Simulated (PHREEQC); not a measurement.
Predominance of Mn at 25 °C: total Mn 0.004 mol/kgw, Cl 0.0021, S(6) 0.00014, in an inert sodium salt; pH is set by adding NaOH or an inert acid, and the ionic strength runs from 0.037 to 0.18 mol/kgw over the map. No CO2 enters from the air. The second axis is pe, inside the stability field of water, with full redox equilibrium; S(-2) is shut off. Only these solids could form: Pyrochroite, Pyrolusite, Manganite, Hausmannite, Bixbyite.  Each point names the form that holds most of the Mn.

All values are PHREEQC results (ion-association model, wateq4f.dat), not measurements.

Question: Which form predominates at each of these points? (1) pH 7, pe 12 (Eh 0.71 V); (2) pH 4, pe 7 (Eh 0.41 V); (3) pH 11, pe 8 (Eh 0.47 V); (4) pH 9, pe 4 (Eh 0.24 V); (5) pH 11, pe -5 (Eh -0.30 V).

Answer: (1) Pyrolusite (solid); (2) Mn+2; (3) Pyrolusite (solid); (4) Hausmannite (solid); (5) Pyrochroite (solid).

Phases and species missing from the database can't appear, and slow reactions may keep a real system off this map.  Bromine and chlorine redox is not in the database.
